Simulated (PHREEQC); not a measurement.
Synthetic water in mg/kgw, 25 °C, pH 1.97, pe 11: Na 962; K 284; Ca 678; Mg 57.4; Cl 478; S(6) as SO4 4750; Cu(2) 2.59; N(5) as NO3 22.5; F 0.499; Zn 160.

Valence states are taken as typed.

All values are PHREEQC results (ion-association model, phreeqc.dat), not measurements.

### Question
Give the saturation index SI = log(IAP/K) of Gypsum (CaSO4:2H2O), Halite (NaCl), Fluorite (CaF2), Sylvite (KCl), before anything precipitates. Which could form?

### Answer
Gypsum +0.12; Halite -5.07; Fluorite -3.44; Sylvite -5.19. Supersaturated: Gypsum. (pH 1.97.)
